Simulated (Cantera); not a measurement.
**Equilibrium for silicon carbide growth: CH₃SiH₃ + C₂H₄ + H₂**

Charge: 1 mol CH₃SiH₃, 0.51 mol C₂H₄, a varied amount of H₂, equilibrated at 36000 Pa.

Cantera equilibrium calculation (NASA polynomials, part measured and part estimated; ideal gas, pure solids and liquids). Candidate condensed phases: C, C₆H₆, C₇H₈, C₈H₁₈, Si, SiC; 87 gas species. The feed counts by its element totals alone. Kinetics and transport are ignored.

**Question.** Map the stable condensed phases over T = 2098, 2148, 2198, 2248, 2298, 2348, 2398, 2448, 2498, 2548, 2598 K and n(H₂) in mol = 22, 33, 44, 55, 66, 77, 88.

**Answer.** 
```
T in K \ n(H₂) in mol
         22 33 44 55 66 77 88
   2598   A  A  B  B  C  C  C
   2548   A  A  A  B  B  B  B
   2498   A  A  A  B  B  B  B
   2448   A  A  A  A  B  B  B
   2398   A  A  A  A  A  A  B
   2348   A  A  A  A  A  A  A
   2298   A  A  A  A  A  A  A
   2248   A  A  A  A  A  A  A
   2198   A  A  A  A  A  A  A
   2148   A  A  A  A  A  A  A
   2098   A  A  A  A  A  A  A
```
A: C + SiC; B: SiC; C: gas only.
